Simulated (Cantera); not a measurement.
# Premixed flame

A freely propagating, adiabatic, planar premixed flame of 8.93 % C₂H₄, 19.1 % O₂, 72.0 % N₂, unburnt at 550 K and 4.93 atm; unity-Lewis-number transport, grid criteria slope 0.08 and curve 0.16, no radiation.

Detailed kinetics in Cantera: GRI-Mech 3.0 (53 species, 325 reactions). GRI-Mech 3.0 was tuned for natural gas; its chemistry of ethylene as a main component is partial and can be far from experiment. Unity Lewis numbers drop preferential diffusion, which matters most where H2 and H carry the flame. Burning velocities carry a grid error of a few per cent, more on coarse grids.

```
z (mm)   T (K)  u (m/s)    x C₂H₄      x O₂     x HO₂      x NO       x O       x H
-------  -----  -------  --------  --------  --------  --------  --------  --------
-0.177     550     1.22    0.0893     0.191   7.18e-7     <1e-8     <1e-8     <1e-8
-0.118     552     1.23    0.0891     0.191   5.89e-6     <1e-8     <1e-8     <1e-8
-0.0885    559     1.24    0.0888     0.190   2.07e-5   3.18e-8     <1e-8     <1e-8
-0.0590    608     1.36    0.0858     0.185  0.000147   3.00e-7   2.65e-8     <1e-8
-0.0295   1012     2.30    0.0604     0.141  0.000861   6.66e-6   6.66e-6   2.31e-5
-0.0148   1460     3.42    0.0308    0.0912  0.000757   1.96e-5  0.000152  0.000727
0         1856     4.46   0.00811    0.0468  0.000183   3.89e-5  0.000517   0.00332
0.0148    2098     5.09  0.000944    0.0208   3.32e-5   6.75e-5  0.000939   0.00723
0.0295    2207     5.37   5.57e-5   0.00916   9.87e-6   9.88e-5   0.00133    0.0103
0.0590    2275     5.52   1.11e-7   0.00298   3.27e-6  0.000140   0.00143    0.0118
0.118     2324     5.62     <1e-8   0.00134   1.62e-6  0.000164  0.000913   0.00959
0.236     2369     5.71     <1e-8  0.000636   7.53e-7  0.000176  0.000432   0.00638
0.472     2401     5.77     <1e-8  0.000258   2.79e-7  0.000183  0.000172   0.00392
```
x: mole fraction of selected species; z is measured from the peak of heat release.

The laminar burning velocity is 122 cm/s, the thermal thickness comes out as 0.0590 mm and the peak x(HO₂) is 0.000931. The peak x(O) is 0.00149 and the peak x(H) is 0.0118. The grid points is 146.
